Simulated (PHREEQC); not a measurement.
PHREEQC input (ion-association model, wateq4f.dat):

```
SOLUTION 1
  temp 25
  units mmol/kgw
  pH 7 charge
  F 175.45
  K 0.35
  Si 29
END
```

Output (species under 1e-08 mol/kgw left out):

```
Initial solution 1.

-----------------------------Solution composition------------------------------

	Elements           Molality       Moles

	F                 1.755e-01   1.755e-01
	K                 3.500e-04   3.500e-04
	Si                2.900e-02   2.900e-02

----------------------------Description of solution----------------------------

                                       pH  =   1.334      Charge balance
                                       pe  =   4.000
                        Activity of water  =   0.998
                 Ionic strength (mol/kgw)  =   8.401e-02
                       Mass of water (kg)  =   1.000e+00
                 Total alkalinity (eq/kg)  =  -1.751e-01
                       Temperature (°C)  =  25.00
                  Electrical balance (eq)  =  -7.169e-14
 Percent error, 100*(Cat-|An|)/(Cat+|An|)  =  -0.00
                               Iterations  =  11
                                  Total H  = 1.110799e+02
                                  Total O  = 5.551039e+01

----------------------------Distribution of species----------------------------

                                               Log       Log       Log    mole V
   Species          Molality    Activity  Molality  Activity     Gamma  cm³/mol

   H+              5.570e-02   4.637e-02    -1.254    -1.334    -0.080      0.00
   H2O             5.551e+01   9.984e-01     1.744    -0.001     0.000     18.07
F             1.755e-01
   SiF6-2          2.796e-02   1.111e-02    -1.554    -1.954    -0.401     (0)
   HF              7.284e-03   7.427e-03    -2.138    -2.129     0.008     (0)
   H2F2            1.410e-04   1.437e-04    -3.851    -3.842     0.008     (0)
   F-              1.378e-04   1.068e-04    -3.861    -3.971    -0.111     (0)
   HF2-            3.928e-06   3.043e-06    -5.406    -5.517    -0.111     (0)
K             3.500e-04
   K+              3.500e-04   2.719e-04    -3.456    -3.566    -0.110     (0)
Si            2.900e-02
   SiF6-2          2.796e-02   1.111e-02    -1.554    -1.954    -0.401     (0)
   H4SiO4          1.044e-03   1.064e-03    -2.981    -2.973     0.008     (0)

------------------------------Saturation indices-------------------------------

  Phase               SI** log IAP   log K(298 K,   1 atm)

  Chalcedony        0.58     -2.97   -3.55  SiO2
  Cristobalite      0.62     -2.97   -3.59  SiO2
  H2(g)           -10.67    -13.82   -3.15  H2
  H2O(g)           -1.51     -0.00    1.51  H2O
  O2(g)           -61.85    -64.75   -2.89  O2
  Quartz            1.01     -2.97   -3.98  SiO2
  Silicagel         0.05     -2.97   -3.02  SiO2
  SiO2(a)          -0.26     -2.97   -2.71  SiO2

**For a gas, SI = log10(fugacity). Fugacity = pressure * phi / 1 atm.
  For ideal gases, phi = 1.
```

Precipitation was switched off in this run. The solution is supersaturated, for example in Quartz (slow to form), Chalcedony (slow to form), so a real one may precipitate; this is no full list. SiF6-2 is the database's only silicon fluoride. Rows of some solids may be left out of the saturation table. The pe isn't typed and stays at its default of 4, so the indices of metals, sulfur and redox gases mean little.
